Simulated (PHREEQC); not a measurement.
Solution (20 °C): 10 mmol/kgw Fe2(SO4)3. Closed to the air; pH follows from the charge balance.

Computed with PHREEQC (ion-association model, wateq4f.dat).

Question: Give the saturation index SI = log(IAP/K) of Goethite (FeOOH), Fe(OH)3(a) (Fe(OH)3), Hematite (Fe2O3), before anything precipitates. Which could form?

Answer: Goethite +5.62; Fe(OH)3(a) -0.09; Hematite +13.22. Supersaturated: Goethite, Hematite. (pH 2.81.)
